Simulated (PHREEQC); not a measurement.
Part of a PHREEQC output (ion-association model, wateq4f.dat) (species under 1e-09 mol/kgw left out):

```
Initial solution 1.

-----------------------------Solution composition------------------------------

	Elements           Molality       Moles

	Mn(2)             8.700e-02   8.700e-02
	N(5)              1.740e-01   1.740e-01

----------------------------Description of solution----------------------------

                                       pH  =   6.066      Charge balance
                                       pe  =   4.000
                        Activity of water  =   0.996
                 Ionic strength (mol/kgw)  =   2.571e-01
                       Mass of water (kg)  =   1.000e+00
                 Total alkalinity (eq/kg)  =   1.207e-12
                       Temperature (°C)  =  25.00
                  Electrical balance (eq)  =   1.501e-10
 Percent error, 100*(Cat-|An|)/(Cat+|An|)  =   0.00
                               Iterations  =   4
                                  Total H  = 1.110124e+02
                                  Total O  = 5.602822e+01

----------------------------Distribution of species----------------------------

                                               Log       Log       Log    mole V
   Species          Molality    Activity  Molality  Activity     Gamma  cm³/mol

   H+              1.090e-06   8.591e-07    -5.962    -6.066    -0.103      0.00
   OH-             1.690e-08   1.160e-08    -7.772    -7.935    -0.163     (0)
   H2O             5.551e+01   9.956e-01     1.744    -0.002     0.000     18.07
Mn(2)         8.700e-02
   Mn+2            8.570e-02   2.604e-02    -1.067    -1.584    -0.517     (0)
   Mn(NO3)2        1.297e-03   1.376e-03    -2.887    -2.861     0.026     (0)
   MnOH+           1.073e-06   7.756e-07    -5.969    -6.110    -0.141     (0)
N(5)          1.740e-01
   NO3-            1.714e-01   1.152e-01    -0.766    -0.938    -0.172     (0)
   Mn(NO3)2        1.297e-03   1.376e-03    -2.887    -2.861     0.026     (0)

------------------------------Saturation indices-------------------------------

  Phase               SI** log IAP   log K(298 K,   1 atm)

  Birnessite      -12.93     30.68   43.60  MnO2
  H2(g)           -20.13    -23.28   -3.15  H2
  H2O(g)           -1.51     -0.00    1.51  H2O
  Hausmannite      -9.26     51.77   61.03  Mn3O4
  Manganite        -4.73     20.61   25.34  MnOOH
  Nsutite         -11.89     30.68   42.56  MnO2
  O2(g)           -42.93    -45.82   -2.89  O2
  Pyrochroite      -4.66     10.54   15.20  Mn(OH)2
  Pyrolusite      -10.70     30.68   41.38  MnO2

**For a gas, SI = log10(fugacity). Fugacity = pressure * phi / 1 atm.
  For ideal gases, phi = 1.
```

Problem. What share of the N does its main species hold, and what mean charge does dissolved N carry?

Solution. NO3- holds 99 % of the N; over all its species the charge per N is -0.99.

Precipitation was switched off in this run. Species that the database lacks are ignored. Rows of some solids may be left out of the saturation table. The pe isn't typed and stays at its default of 4, so the indices of metals, sulfur and redox gases mean little.
